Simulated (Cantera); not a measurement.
An adiabatic, constant-volume homogeneous reactor starts with 5.92 % C2H4, 19.7 % O2, 74.4 % N2, equivalence ratio 0.90, at 1325 K and 0.474 atm.

Model: GRI-Mech 3.0 (53 species, 325 reactions), integrated in Cantera. GRI-Mech 3.0 was tuned for natural gas; its chemistry of ethylene as a main component is partial and can be far from experiment.

One state of this run: T (K) = 2843; P (bar) = 1.09; x C2H4 = <1e-12; x O2 = 0.0352; x N2O = 8.30e-7; x C2H6 = <1e-12; x O = 0.0116. x: mole fraction; the columns are a selection and need not sum to one.

**Question.** Which value of t (s) does it belong to?
A. 3.05e-5
B. 0.000133
C. 0.0230
D. 6.37e-5

**Answer.** C, 0.0230
